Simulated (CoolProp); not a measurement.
The fluid at 293.15 K and 1.59 MPa (liquid) is heated at constant pressure to 447.2 K. The same conditions are run with several fluids, on thermodynamics alone (safety and materials aside).

Computed with CoolProp (reference Helmholtz-energy equation of state of each fluid (c-C4F8 (RC318): Platzer 1990; ethanol: Schroeder 2014; R124: de Vries 1995; 1-butene: Lemmon 2005)). The equations of Platzer and Polt are older, rougher fits.

Task: Rank c-C4F8 (RC318), ethanol, R124, 1-butene by heat (kJ/kg), highest first.

Result: ethanol (1110), 1-butene (628), R124 (272), c-C4F8 (RC318) (237)

| fluid | final density (kg/m³) |
|---|---|
| c-C4F8 (RC318) | 97.4 |
| ethanol | 24.1 |
| R124 | 65.1 |
| 1-butene | 27.3 |
